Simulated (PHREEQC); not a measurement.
Synthetic water in mmol/kgw, 40 °C, pH 6.06:

```tsv
constituent	mmol/kgw
Na	264
K	3.52
Ca	2.99
Mg	63
Cl	394
S(6)	6.06
Alkalinity (meq/kgw)	0.254
Si	1.44
B	0.477
```

Cl is adjusted to close the charge balance.
Valence states are taken as typed.

Model: Pitzer model, pitzer.dat, run in PHREEQC.

Task: Give the saturation index SI = log(IAP/K) of Hexahydrite (MgSO4:6H2O), Halite (NaCl), before anything precipitates. Which could form?

Result: Hexahydrite -3.40; Halite -2.93. All of them are undersaturated. (pH 6.06.)

At this temperature some constants are extrapolated from 25 °C, and those without enthalpy data are left unchanged.

A positive SI says that a solid can form, not how fast.
